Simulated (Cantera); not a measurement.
An isothermal, constant-pressure homogeneous reactor starts with 1.46 % C2H4, 1.07 % O2, 97.5 % N2, equivalence ratio 4.1, at 1523 K and 2.20 bar.

Cantera simulation using GRI-Mech 3.0 (53 species, 325 reactions); the numbers are that mechanism's predictions, not measurements. GRI-Mech 3.0 was tuned for natural gas; its chemistry of ethylene as a main component is partial and can be far from experiment. GRI-Mech 3.0 stops at C3 and has no aromatics, soot or wall deposition, so with more carbon than oxygen in the feed, carbon stays in small species such as C2H2 where larger ones or solid carbon would form.

x: mole fraction; the columns are a selection and need not sum to one.

```
t (s)       x C2H4      x O2     x CH2     x H2     x C2H
--------  --------  --------  --------  -------  --------
8.00e-6     0.0146    0.0107  2.45e-12  2.51e-6    <1e-12
2.62e-5     0.0146    0.0107  2.57e-10  1.08e-5  7.69e-12
8.58e-5    0.00759   0.00665   1.21e-5  0.00577       ___
0.000281   0.00235   0.00259   2.54e-6   0.0107       ___
0.000921  0.000692   0.00116   5.37e-7   0.0122       ___
0.00302   0.000191  0.000487   1.13e-7   0.0125       ___
0.00988    7.57e-5  0.000169   2.26e-8   0.0125       ___
0.0324     5.05e-5   4.26e-5   4.09e-9   0.0125       ___
0.106      4.61e-5   4.05e-6   1.10e-9   0.0127   2.21e-9
0.347      4.68e-5   6.36e-9  8.24e-10   0.0131   2.07e-9
1.14       4.86e-5    <1e-12  7.12e-10   0.0139   2.01e-9
3.73       5.02e-5    <1e-12  5.64e-10   0.0151   1.87e-9
12.2       5.07e-5    <1e-12  3.70e-10   0.0173       ___
40.0       4.85e-5    <1e-12  1.80e-10   0.0206       ___
```

### Question
Fill in the missing entries.

### Answer

- 8.58e-5, x C2H: 5.59e-7
- 0.000281, x C2H: 1.35e-7
- 0.000921, x C2H: 4.94e-8
- 0.00302, x C2H: 1.93e-8
- 0.00988, x C2H: 7.82e-9
- 0.0324, x C2H: 3.44e-9
- 12.2, x C2H: 1.55e-9
- 40.0, x C2H: 1.13e-9
